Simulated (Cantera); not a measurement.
Predominance diagram of Cu at 1100 K against the partial pressures of O2 and H2O (log10, bar). Standard-state values (1 bar) from the NASA 1993 polynomials, evaluated with Cantera. Candidates: Cu(s), CuO(s), Cu(OH)2(s), Cu2O(s). Only these pure phases compete in this equilibrium. 

**Question.** Which phase is stable at these pairs, and which metal-bearing vapour leads over it? (-1.9, -9.7); (-23.1, -13.4); (-3.9, -10.9); (-9.6, -4.9); (-5.8, -15.8); (-15.4, -3.6); (-15.4, -12.1)

**Answer.** 
```
log p(O2)  log p(H2O)    phase  chief vapour  log p (bar)
---------  ----------  -------  ------------  -----------
-1.9             -9.7   CuO(s)            Cu        -11.0
-23.1           -13.4    Cu(s)            Cu         -9.2
-3.9            -10.9  Cu2O(s)            Cu        -10.3
-9.6             -4.9    Cu(s)            Cu         -9.2
-5.8            -15.8  Cu2O(s)            Cu         -9.9
-15.4            -3.6    Cu(s)            Cu         -9.2
-15.4           -12.1    Cu(s)            Cu         -9.2
```
